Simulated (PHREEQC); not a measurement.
PHREEQC input (ion-association model, wateq4f.dat):

```
SOLUTION_SPECIES
  PO4-3 + 3H+ = H3PO4  # constants of phreeqc.dat
    -log_k 21.721
    -delta_h -10.1 kJ
SOLUTION 1
  temp 10
  units mol/kgw
  pH 7 charge
  P 0.0011
  Na 0.0011
  N(5) 0.057
  As(5) 0.091
END
```

Output (species under 1e-10 mol/kgw left out):

```
Initial solution 1.

-----------------------------Solution composition------------------------------

	Elements           Molality       Moles

	As(5)             9.100e-02   9.100e-02
	N(5)              5.700e-02   5.700e-02
	Na                1.100e-03   1.100e-03
	P                 1.100e-03   1.100e-03

----------------------------Description of solution----------------------------

                                       pH  =   1.250      Charge balance
                                       pe  =   4.000
                        Activity of water  =   0.996
                 Ionic strength (mol/kgw)  =   6.767e-02
                       Mass of water (kg)  =   1.000e+00
                 Total alkalinity (eq/kg)  =  -1.480e-01
                       Temperature (°C)  =  10.00
                  Electrical balance (eq)  =   2.211e-11
 Percent error, 100*(Cat-|An|)/(Cat+|An|)  =   0.00
                               Iterations  =  11
                                  Total H  = 1.113446e+02
                                  Total O  = 5.604562e+01

----------------------------Distribution of species----------------------------

                                               Log       Log       Log    mole V
   Species          Molality    Activity  Molality  Activity     Gamma  cm³/mol

   H+              6.657e-02   5.621e-02    -1.177    -1.250    -0.073      0.00
   H2O             5.551e+01   9.963e-01     1.744    -0.002     0.000     18.02
As(5)         9.100e-02
   H3AsO4          8.050e-02   8.177e-02    -1.094    -1.087     0.007     (0)
   H2AsO4-         1.050e-02   8.479e-03    -1.979    -2.072    -0.093     (0)
   HAsO4-2         2.287e-08   9.742e-09    -7.641    -8.011    -0.371     (0)
N(5)          5.700e-02
   NO3-            5.700e-02   4.494e-02    -1.244    -1.347    -0.103     (0)
Na            1.100e-03
   Na+             1.100e-03   8.908e-04    -2.959    -3.050    -0.092     (0)
P             1.100e-03
   H3PO4           9.308e-04   9.454e-04    -3.031    -3.024     0.007     (0)
   H2PO4-          1.692e-04   1.379e-04    -3.772    -3.860    -0.089     (0)
   HPO4-2          3.222e-10   1.394e-10    -9.492    -9.856    -0.364     (0)

------------------------------Saturation indices-------------------------------

  Phase               SI** log IAP   log K(283 K,   1 atm)

  As2O5(cr)       -10.69     -2.17    8.52  As2O5
  H2(g)           -10.50    -13.58   -3.08  H2
  H2O(g)           -1.92     -0.00    1.92  H2O
  O2(g)           -67.55    -70.32   -2.77  O2

**For a gas, SI = log10(fugacity). Fugacity = pressure * phi / 1 atm.
  For ideal gases, phi = 1.
```

No solid was allowed to form. H3PO4, which wateq4f.dat lacks, is added to it with the constant of phreeqc.dat. Constants without temperature data keep their 25 °C values here. Rows of some solids may be left out of the saturation table. The pe isn't typed and stays at its default of 4, so the indices of metals, sulfur and redox gases mean little. Solids whose constants lack an enthalpy keep their 25 °C log K in the table.
